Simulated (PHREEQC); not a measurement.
Make-up at 25 °C: 1.1 mol MgSO4 per kg of water. Closed to the air; pH follows from the charge balance.

The numbers come from PHREEQC with the Pitzer model, pitzer.dat.

### Question
Give the saturation index SI = log(IAP/K) of Brucite (Mg(OH)2), Epsomite (MgSO4:7H2O), before anything precipitates. Which could form?

### Answer
Brucite -5.04; Epsomite -0.68. All of them are undersaturated.
